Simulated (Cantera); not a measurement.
A Cantera script and its output.

```python
import numpy as np
import cantera as ct

gas = ct.Solution("gri30.yaml")
gas.TPX = 1800, 1000000, {'CH4': 1, 'CO': 0.15, 'O2': 4.61, 'N2': 21.2}
reactor = ct.IdealGasConstPressureReactor(gas, energy="on", clone=False)
net = ct.ReactorNet([reactor])
net.rtol, net.atol = 1e-08, 1e-16
show = ['CH4', 'CO', 'O2', 'NO', 'H2O2', 'CH2O']
times = np.geomspace(2e-06, 0.2, 12)

steps = ct.SolutionArray(gas, extra=["t"])
rows = []
print(f"{'t/s':>10s}{'T/K':>9s}{'P/Pa':>11s}" + "".join(f"{s:>11s}" for s in show))
for t in times:
    while net.time < t:
        t_next = net.step()
        steps.append(gas.state, t=t_next)
    rows.append([np.interp(t, steps.t, y) for y in (steps.T, steps.P, *steps(*show).X.T)])
    print(f"{t:10.3e}{rows[-1][0]:9.1f}{rows[-1][1]:11.4g}" + "".join(f"{x:11.3e}" for x in rows[-1][2:]))
rate = np.gradient(steps.T, steps.t)
print("integrator steps:", len(steps.t))
if steps.T.max() > steps.T[0] + 200:
    print(f"time of steepest temperature rise: {steps.t[rate.argmax()]:.4e} s")
gas.TPX = 1800, 1000000, {'CH4': 1, 'CO': 0.15, 'O2': 4.61, 'N2': 21.2}
gas.equilibrate("HP")
print(f"equilibrium (HP): T = {gas.T:.1f} K  " + "  ".join(f"{s} {gas[s].X[0]:.3e}" for s in show))
```

Output:

```
       t/s      T/K       P/Pa        CH4         CO         O2         NO       H2O2       CH2O
 2.000e-06   1799.8      1e+06  3.698e-02  5.562e-03  1.709e-01  9.163e-12  1.023e-07  1.493e-05
 5.696e-06   1800.4      1e+06  3.640e-02  5.578e-03  1.706e-01  7.246e-11  3.636e-07  1.885e-04
 1.622e-05   2013.2      1e+06  1.108e-02  2.138e-02  1.405e-01  8.289e-08  7.059e-06  1.643e-03
 4.620e-05   2553.3      1e+06  1.866e-17  2.311e-03  9.262e-02  2.461e-04  5.264e-07  5.395e-12
 1.316e-04   2555.3      1e+06  1.081e-18  2.082e-03  9.235e-02  7.451e-04  5.334e-07  4.736e-12
 3.748e-04   2552.8      1e+06  1.051e-18  2.064e-03  9.170e-02  2.086e-03  5.290e-07  4.659e-12
 1.067e-03   2546.8      1e+06  9.939e-19  2.021e-03  9.013e-02  5.314e-03  5.186e-07  4.479e-12
 3.040e-03   2536.3      1e+06  9.006e-19  1.948e-03  8.743e-02  1.085e-02  5.010e-07  4.183e-12
 8.658e-03   2528.7      1e+06  8.366e-19  1.897e-03  8.547e-02  1.487e-02  4.882e-07  3.979e-12
 2.466e-02   2527.8      1e+06  8.294e-19  1.891e-03  8.525e-02  1.533e-02  4.868e-07  3.956e-12
 7.022e-02   2527.8      1e+06  8.294e-19  1.891e-03  8.525e-02  1.533e-02  4.868e-07  3.956e-12
 2.000e-01   2527.8      1e+06  8.294e-19  1.891e-03  8.525e-02  1.533e-02  4.868e-07  3.956e-12
integrator steps: 1553
time of steepest temperature rise: 1.6858e-05 s
equilibrium (HP): T = 2527.8 K  CH4 1.227e-18  CO 1.891e-03  O2 8.525e-02  NO 1.533e-02  H2O2 4.868e-07  CH2O 3.956e-12
```

Detailed kinetics in Cantera: GRI-Mech 3.0 (53 species, 325 reactions).
